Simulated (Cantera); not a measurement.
A Cantera script and what it prints.

```python
import numpy as np
import cantera as ct

gas_names = """
    C CCL CCL2 CCL3 CCL4 CH CHCL CHCL3 CH2 CH2CL2 CH3 CH3CL CH4 C2 C2CL2 C2CL4 C2CL6 C2H C2HCL
    C2H2,acetylene C2H2,vinylidene C2H3,vinyl C2H4 C2H5 C2H6 C3 C3H3,propargyl C3H4,allene C3H4,propyne
    C3H4,cyclo- C3H5,allyl C3H6,propylene C3H6,cyclo- C3H7,n-propyl C3H7,i-propyl C3H8 C4 C4H2
    C4H4,1,3-cyclo- C4H6,butadiene C4H6,2-butyne C4H6,cyclo- C4H8,1-butene C4H8,cis2-buten
    C4H8,tr2-butene C4H8,isobutene C4H8,cyclo- C4H9,n-butyl C4H9,i-butyl C4H9,s-butyl C4H9,t-butyl
    C4H10,isobutane C4H10,n-butane C5 C5H6,1,3cyclo- C5H8,cyclo- C5H10,1-pentene C5H10,cyclo-
    C5H11,pentyl C5H11,t-pentyl C5H12,n-pentane C5H12,i-pentane CH3C(CH3)2CH3 C6H2 C6H5,phenyl C6H6
    C6H10,cyclo- C6H12,1-hexene C6H12,cyclo- C6H13,n-hexyl C7H7,benzyl C7H8 C7H14,1-heptene
    C7H15,n-heptyl C7H16,n-heptane C8H8,styrene C8H10,ethylbenz C8H16,1-octene C8H17,n-octyl
    C8H18,isooctane C8H18,n-octane C9H19,n-nonyl C10H8,naphthale C10H21,n-decyl C12H9,o-bipheny
    C12H10,bipheny CL CL2 H HCL H2 Si SiC SiC2 SiC4H12 SiCL SiCL2 SiCL3 SiCL4 SiH SiHCL3 SiH2 SiH2CL2
    SiH3 SiH3CL SiH4 Si2 Si2C Si3
""".split()
cond_names = """
    C(gr) C6H6(L) C7H8(L) C8H18(L),n-octa Si(cr) Si(L) SiC(b)
""".split()


def load(file, names, dense=False):
    # The tables refer to 1 bar. Condensed volumes are neglected.
    table = {s.name: s for s in ct.Species.list_from_file(file)}
    out = []
    for n in names:
        d = dict(table[n].input_data)
        d["thermo"] = dict(d["thermo"], **{"reference-pressure": 1e5})
        if dense:
            d["equation-of-state"] = {"model": "constant-volume", "density": "1e6 g/cm^3"}
        out.append(ct.Species.from_dict(d))
    return out


gas = ct.Solution(thermo="ideal-gas", species=load("nasa_gas.yaml", gas_names))
cond = {s.name: ct.Solution(thermo="fixed-stoichiometry", species=[s], name=s.name)
        for s in load("nasa_condensed.yaml", cond_names, dense=True)}
atoms = {
    'CH3SiCl3': {'C': 1, 'H': 3, 'Si': 1, 'CL': 3},
    'C3H8': {'C': 3, 'H': 8},
    'H2': {'H': 2},
    'CH4': {'C': 1, 'H': 4},
}
top_T = {'C(gr)': 4500, 'SiC(b)': 3050}  # K; cautious upper limits of use, not melting points


def equilibrate(T, P, feed):
    n = {}
    for name, mol in feed.items():
        for a, k in atoms[name].items():
            n[a] = n.get(a, 0.0) + k * mol
    gas.TPX = T, P, n
    mass = sum(n.values()) * gas.mean_molecular_weight
    gas.equilibrate("TP")
    valid = [c for c in cond.values() if c.min_temp <= T <= top_T.get(c.name, c.max_temp)]
    mix = ct.Mixture([(gas, mass / gas.mean_molecular_weight)] + [(c, 0.0) for c in valid])
    mix.T, mix.P = T, P
    mix.equilibrate("TP", solver="vcs", rtol=1e-11, max_steps=5000)
    return mix


results = []
feed = {'CH3SiCl3': 1, 'C3H8': 0.029, 'H2': 9.5, 'CH4': 0.57}  # mol
T = 1350  # K
P = 190  # Pa
mix = equilibrate(T, P, feed)
results.append((T, P, feed, dict(zip(mix.species_names, mix.species_moles))))
x = sorted(zip(gas.X, gas.species_names), reverse=True)
print(f"T = {T:g} K  P = {P:g} Pa  gas = {mix.phase_moles(0):.4g} mol")
print("   x: " + "  ".join(f"{s} {v:.3e}" for v, s in x if v > 1e-06))
print("   condensed (mol): " + ("  ".join(f"{mix.phase(i).name} {mix.phase_moles(i):.4g}"
      for i in range(1, mix.n_phases) if mix.phase_moles(i) > 1e-12) or "none"))
```

It prints:

```
T = 1350 K  P = 190 Pa  gas = 13.76 mol
   x: H2 7.827e-01  HCL 2.166e-01  SiCL2 6.405e-04  SiCL3 4.999e-05  H 4.837e-05  SiCL4 1.946e-05  CL 1.115e-05  CH4 6.709e-06  SiHCL3 4.028e-06
   condensed (mol): C(gr) 0.6667  SiC(b) 0.9902
```

Method: chemical equilibrium by Gibbs-energy minimisation in Cantera with the NASA 1993 tables (ideal gas, pure condensed phases). The feed counts by its element totals alone. The tables' values for SiCl3 are old estimates; treat these amounts as uncertain.
